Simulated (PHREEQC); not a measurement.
H2SO4 is added in steps, without added water, to 1 kg of water holding 2 mmol/kgw NH4HF2, 0.055 mmol/kgw H2SiF6 and 49 mmol/kgw H3AsO4, at 20 °C. Oxygen alone is held at its pressure in air (log pO2 = -0.68). No CO2 enters from the air. Only these solids could form: Chalcedony.

Base run: PHREEQC, ion-association model, wateq4f.dat. Each further column changes one thing. The table gives HSO4- (mol/kgw).

```
H2SO4 added (mol)     base  NH4HF2 replaced by (NH4)2SiF6 at the same molality  0.0055 mol/kgw KCl added  NH4HF2 from 0.002 to 0.02 mol/kgw  no solid may form
-----------------  -------  --------------------------------------------------  ------------------------  ---------------------------------  -----------------
0                        0                                                   0                         0                                  0                  0
0.0023             0.00105                                             0.00104                   0.00102                           0.000638            0.00105
0.00345            0.00162                                             0.00160                   0.00157                            0.00101            0.00162
0.00575            0.00283                                             0.00281                   0.00276                            0.00185            0.00283
0.0069             0.00347                                             0.00345                   0.00339                            0.00232            0.00347
0.0092             0.00482                                             0.00479                   0.00471                            0.00334            0.00482
0.01035            0.00552                                             0.00548                   0.00540                            0.00390            0.00552
0.01265            0.00698                                             0.00693                   0.00684                            0.00509            0.00698
0.0138             0.00773                                             0.00767                   0.00758                            0.00572            0.00773
0.0161             0.00927                                             0.00921                   0.00910                            0.00705            0.00927
0.01725             0.0101                                             0.00999                   0.00988                            0.00774             0.0101
0.01955             0.0117                                              0.0116                    0.0115                            0.00919             0.0117
0.0207              0.0125                                              0.0124                    0.0123                            0.00993             0.0125
0.023               0.0142                                              0.0141                    0.0140                             0.0115             0.0142
```

SiF6-2 is the database's only silicon fluoride. wateq4f.dat counts part of the HF as a dimer, H2F2, which phreeqc.dat doesn't know; its constant is uncertain.
